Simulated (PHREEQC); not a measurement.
0.13 g of hydrous ferric oxide (600 m²/g; 0.2 weak and 0.005 strong sites per Fe, Dzombak-Morel constants, diffuse double layer) in 1 kg of water with 0.01 mol/kgw of an inert sodium salt and 4.5e-05 mol NaF and 0.00028 mol CdCl2, at 25 °C; the pH is set by adding NaOH or the inert anion's acid. O2 is buffered at 0.21 atm. The system is closed to CO2. No solid was allowed to form.

Model: ion-association model, wateq4f.dat, run in PHREEQC.

Predict F sorbed (%), Cd sorbed (%) at pH = 8, 9.


```csv
pH,F sorbed (%),Cd sorbed (%)
8,3.0,40.5
9,0.4,53.4
```

Along this series the solution becomes supersaturated in solids that the run did not let form, among them Cd(OH)2. Species that the database lacks are ignored.
